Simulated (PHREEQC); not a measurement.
Part of a PHREEQC output (ion-association model, phreeqc.dat) (species under 1e-09 mol/kgw left out):

```
Initial solution 1.

-----------------------------Solution composition------------------------------

	Elements           Molality       Moles

	C(4)              6.100e-05   6.100e-05
	Cl                5.222e-02   5.222e-02
	K                 2.200e-04   2.200e-04
	Mg                2.600e-02   2.600e-02

----------------------------Description of solution----------------------------

                                       pH  =   5.267      Charge balance
                                       pe  =   4.000
    Specific Conductance (µS/cm,  25°C)  = 5367
                        Density (g/cm³)  =   0.99912
                               Volume (L)  =   1.00337
                        Activity of water  =   0.999
                 Ionic strength (mol/kgw)  =   7.822e-02
                       Mass of water (kg)  =   1.000e+00
                 Total alkalinity (eq/kg)  =   3.218e-17
                       Total CO2 (mol/kg)  =   6.100e-05
                       Temperature (°C)  =  25.00
                  Electrical balance (eq)  =  -3.787e-17
 Percent error, 100*(Cat-|An|)/(Cat+|An|)  =  -0.00
                               Iterations  =   7
                                  Total H  = 1.110124e+02
                                  Total O  = 5.550635e+01

----------------------------Distribution of species----------------------------

                                               Log       Log       Log    mole V
   Species          Molality    Activity  Molality  Activity     Gamma  cm³/mol

   H+              6.466e-06   5.402e-06    -5.189    -5.267    -0.078      0.00
   OH-             2.399e-09   1.871e-09    -8.620    -8.728    -0.108     -3.79
   H2O             5.551e+01   9.987e-01     1.744    -0.001     0.000     18.07
C(4)          6.100e-05
   CO2             5.455e-05   5.554e-05    -4.263    -4.255     0.008     34.43
   HCO3-           5.688e-06   4.567e-06    -5.245    -5.340    -0.095     25.10
   MgHCO3+         7.651e-07   6.017e-07    -6.116    -6.221    -0.104      5.64
Cl            5.222e-02
   Cl-             5.222e-02   4.094e-02    -1.282    -1.388    -0.106     18.31
K             2.200e-04
   K+              2.200e-04   1.721e-04    -3.658    -3.764    -0.107      9.21
Mg            2.600e-02
   Mg+2            2.600e-02   1.126e-02    -1.585    -1.948    -0.363    -21.20
   MgHCO3+         7.651e-07   6.017e-07    -6.116    -6.221    -0.104      5.64
   MgOH+           9.284e-09   7.559e-09    -8.032    -8.122    -0.089     (0)

------------------------------Saturation indices-------------------------------

  Phase               SI** log IAP   log K(298 K,   1 atm)

  CO2(g)           -2.79     -4.26   -1.47  CO2
  H2(g)           -18.58    -21.68   -3.10  H2
  H2O(g)           -1.50     -0.00    1.50  H2O
  O2(g)           -46.12    -49.01   -2.89  O2
  Sylvite          -6.05     -5.15    0.90  KCl

**For a gas, SI = log10(fugacity). Fugacity = pressure * phi / 1 atm.
  For ideal gases, phi = 1.
```

Question: What share of the C does its main species hold, and what mean charge does dissolved C carry?

Answer: CO2 holds 89 % of the C; over all its species the charge per C is -0.08.

This is a speciation only: nothing precipitates in the calculation. Rows of some solids may be left out of the saturation table. The pe isn't typed and stays at its default of 4, so the indices of metals, sulfur and redox gases mean little.
